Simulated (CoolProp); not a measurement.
A single-stage vapour-compression cycle with the fluid: evaporating at 313.15 K (dew point), condensing at 354.15 K (bubble point), superheat 10 K, subcooling 5 K, compressor efficiency 0.85, no pressure losses. The same conditions are run with several fluids, on thermodynamics alone (safety and materials aside).

The numbers come from the reference Helmholtz-energy equation of state of each fluid (n-pentane: Thol 2019; acetone: Lemmon 2006; R114: Platzer 1990; R152A: Outcalt 1996; isobutene: Lemmon 2005; R365MFC: Lemmon 2016) in CoolProp. The equations of Platzer and Polt are older, rougher fits.

```
fluid      cooling COP  pressure ratio  discharge temperature (K)  refrigerating effect (kJ/kg)  volumetric capacity (kJ/m³)
---------  -----------  --------------  -------------------------  ----------------------------  ---------------------------
n-pentane         5.65            3.26                      355.6                           283                          919
acetone           5.92            3.92                      380.7                           453                          572
R114              5.32            2.81                      356.4                          91.4                         2150
R152A             5.13            2.63                      376.2                           201                         5350
isobutene         5.41            2.67                      362.8                           267                         2920
R365MFC           5.57            3.59                      354.2                           147                          847
```

The compression ends wet for: R365MFC.
